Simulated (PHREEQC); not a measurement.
NaOH is added in steps, without added water, to 1 kg of water holding 0.077 mol K2CO3 and 0.03 mol Al(NO3)3, at 25 °C. Oxygen alone is held at its pressure in air (log pO2 = -0.68). No CO2 enters from the air. No solid was allowed to form.

Base run: PHREEQC, ion-association model, wateq4f.dat. Each further column changes one thing. The table gives pH.

```
NaOH added (mol)   base  K2CO3 left out  0.0041 mol/kgw NaHCO3 added  solids may form
----------------  -----  --------------  ---------------------------  ---------------
0                  6.52            3.49                         6.54             6.91
0.00875            6.62            4.80                         6.63             7.43
0.0175             6.74            5.10                         6.76             8.74
0.035              7.22            5.48                         7.24             9.48
0.04375            8.19            5.64                         8.18             9.68
0.0525             9.00            5.80                         8.96             9.86
0.06125            9.32            5.94                         9.28            10.05
0.07875            9.73            6.19                         9.69            10.53
0.0875             9.92            6.30                         9.86            10.96
0.09625           10.12            6.42                        10.04            11.47
0.105             10.37            6.57                        10.26            11.78
0.1225            11.44           11.27                        11.09            12.09
0.1313            11.90           11.92                        11.73            12.19
0.14              12.14           12.17                        12.04            12.28
```

In at least one series the solution becomes supersaturated in solids that the run did not let form, among them Boehmite.  Solids allowed in the column 'solids may form': Boehmite, Nahcolite, Natron.
